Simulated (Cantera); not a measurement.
Feed: 1 mol SiC, a varied amount of CO2, 370 mol H2, held at 0.250 Pa.

These are equilibrium values from Cantera (NASA tables, ideal gas, pure condensed phases), not measurements of a reactor. Candidate condensed phases: C, C6H6, C7H8, C8H18, H2O, Si, SiC, SiO2; 123 gas species. Mutual solubility and eutectic melting of coexisting phases are not modelled. Equilibrium is a limit: real reactors are often held back by kinetics, nucleation or transport.

Question: What condenses at these points (T in °C, n(CO2) in mol): (650, 2); (825, 3.2); (825, 3.8); (825, 2); (700, 3.8); (850, 0.78); (675, 1.1); (650, 1.4)?

Answer: 
```
T (°C)  n(CO2) in mol  condensed phases  Si condensed (%)
------  -------------  ----------------  ----------------
650                 2          C + SiO2             100.0
825               3.2              SiO2             100.0
825               3.8              SiO2             100.0
825                 2        SiC + SiO2              47.9
700               3.8              SiO2             100.0
850              0.78               SiC              61.0
675               1.1        SiC + SiO2             100.0
650               1.4    C + SiC + SiO2             100.0
```
